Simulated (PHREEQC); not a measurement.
# Metal-bearing waste water: an equilibrium model

Dissolve 0.23 mol FeSO4, 0.16 mol ZnCl2 and 0.013 mol NaH2PO4 per kg of water at 20 °C. Closed to the air; pH follows from the charge balance.

Model: ion-association model, wateq4f.dat, run in PHREEQC.

Question: Give the saturation index SI = log(IAP/K) of Zn3(PO4)2:4w (Zn3(PO4)2:4H2O), Goslarite (ZnSO4:7H2O), Mirabilite (Na2SO4:10H2O), Melanterite (FeSO4:7H2O), before anything precipitates. Which could form?

Answer: Zn3(PO4)2:4w -0.94; Goslarite -1.64; Mirabilite -4.69; Melanterite -1.12. All of them are undersaturated. (pH 4.53.)

Ionic strength above about 0.7 mol/kgw puts this run outside the model's range. H3PO4, which wateq4f.dat lacks, is added to it with the constant of phreeqc.dat. The database has no phosphate complexes of Zn.
